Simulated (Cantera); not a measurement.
## Reactions in the system H-O-Zr

Cantera with NASA thermochemical tables; ideal gases at 1 bar, condensed phases pure. Values are per mole of reaction as written; species without (g) are pure solids or liquids, kept so even where they would boil at 1 bar.

H2O2(g) + Zr ⇌ ZrO2 + 2 H(g)

```tsv
T (K)	ΔH° (kJ)	ΔS° (J/K)	ΔG° (kJ)	log10 K	condensed phases
300	-525.1	6.6	-527.1	91.77	Zr(α), ZrO2(monoclinic)
1373	-499.5	47.2	-564.3	21.47	Zr(β), ZrO2(monoclinic)
1523	-490.4	53.5	-571.8	19.61	Zr(β), ZrO2(tetragonal)
1673	-488.1	54.9	-579.9	18.11	Zr(β), ZrO2(tetragonal)
1823	-486.3	55.9	-588.2	16.85	Zr(β), ZrO2(tetragonal)
1973	-484.8	56.7	-596.7	15.80	Zr(β), ZrO2(tetragonal)
2123	-483.8	57.2	-605.2	14.89	Zr(β), ZrO2(tetragonal)
2273	-504.9	47.3	-612.3	14.07	Zr(l), ZrO2(tetragonal)
2423	-505.1	47.2	-619.4	13.35	Zr(l), ZrO2(tetragonal)
2573	-505.5	47.0	-626.5	12.72	Zr(l), ZrO2(tetragonal)
```
